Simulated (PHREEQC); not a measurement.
Part of a PHREEQC output (ion-association model, wateq4f.dat) (species under 1e-09 mol/kgw left out):

```
Initial solution 1.

-----------------------------Solution composition------------------------------

	Elements           Molality       Moles

	Cl                2.000e-01   2.000e-01
	Cu(2)             1.000e-01   1.000e-01
	S(6)              4.000e-02   4.000e-02

----------------------------Description of solution----------------------------

                                       pH  =   1.315      Charge balance
                                       pe  =   4.000
                        Activity of water  =   0.994
                 Ionic strength (mol/kgw)  =   3.157e-01
                       Mass of water (kg)  =   1.000e+00
                 Total alkalinity (eq/kg)  =  -8.000e-02
                       Temperature (°C)  =  25.00
                  Electrical balance (eq)  =   2.314e-11
 Percent error, 100*(Cat-|An|)/(Cat+|An|)  =   0.00
                               Iterations  =  11
                                  Total H  = 1.110924e+02
                                  Total O  = 5.566622e+01

----------------------------Distribution of species----------------------------

                                               Log       Log       Log    mole V
   Species          Molality    Activity  Molality  Activity     Gamma  cm³/mol

   H+              6.201e-02   4.839e-02    -1.208    -1.315    -0.108      0.00
   H2O             5.551e+01   9.936e-01     1.744    -0.003     0.000     18.07
Cl            2.000e-01
   Cl-             1.880e-01   1.273e-01    -0.726    -0.895    -0.169     (0)
   CuCl+           1.106e-02   7.566e-03    -1.956    -2.121    -0.165     (0)
   CuCl2           4.809e-04   5.171e-04    -3.318    -3.286     0.032     (0)
   CuCl3-          3.413e-07   2.335e-07    -6.467    -6.632    -0.165     (0)
Cu(2)         1.000e-01
   Cu+2            7.728e-02   2.209e-02    -1.112    -1.656    -0.544     (0)
   CuSO4           1.118e-02   1.202e-02    -1.952    -1.920     0.032     (0)
   CuCl+           1.106e-02   7.566e-03    -1.956    -2.121    -0.165     (0)
   CuCl2           4.809e-04   5.171e-04    -3.318    -3.286     0.032     (0)
   CuCl3-          3.413e-07   2.335e-07    -6.467    -6.632    -0.165     (0)
   CuOH+           6.628e-09   4.535e-09    -8.179    -8.343    -0.165     (0)
S(6)          4.000e-02
   HSO4-           1.799e-02   1.254e-02    -1.745    -1.902    -0.157     (0)
   CuSO4           1.118e-02   1.202e-02    -1.952    -1.920     0.032     (0)
   SO4-2           1.083e-02   2.666e-03    -1.965    -2.574    -0.609     (0)

------------------------------Saturation indices-------------------------------

  Phase               SI** log IAP   log K(298 K,   1 atm)

  Antlerite       -10.58     -2.29    8.29  Cu3(OH)4SO4
  Atacamite        -7.61     -0.27    7.34  Cu2(OH)3Cl
  Brochantite     -16.66     -1.32   15.34  Cu4(OH)6SO4
  Chalcanthite     -1.60     -4.24   -2.64  CuSO4:5H2O
  Cu(OH)2          -7.67      0.97    8.64  Cu(OH)2
  CuOCuSO4        -14.79     -3.26   11.53  CuO:CuSO4
  CuSO4            -7.24     -4.23    3.01  CuSO4
  H2(g)           -10.63    -13.78   -3.15  H2
  H2O(g)           -1.51     -0.00    1.51  H2O
  Langite         -18.12     -1.33   16.79  Cu4(OH)6SO4:H2O
  Melanothallite   -7.18     -3.45    3.73  CuCl2
  O2(g)           -61.93    -64.82   -2.89  O2
  Tenorite         -6.65      0.97    7.62  CuO

**For a gas, SI = log10(fugacity). Fugacity = pressure * phi / 1 atm.
  For ideal gases, phi = 1.
```

Task: What share of the S does its main species hold, and what mean charge does dissolved S carry?

Result: HSO4- holds 45 % of the S; over all its species the charge per S is -0.99.

Precipitation was switched off in this run. Rows of some solids may be left out of the saturation table. The pe isn't typed and stays at its default of 4, so the indices of metals, sulfur and redox gases mean little.
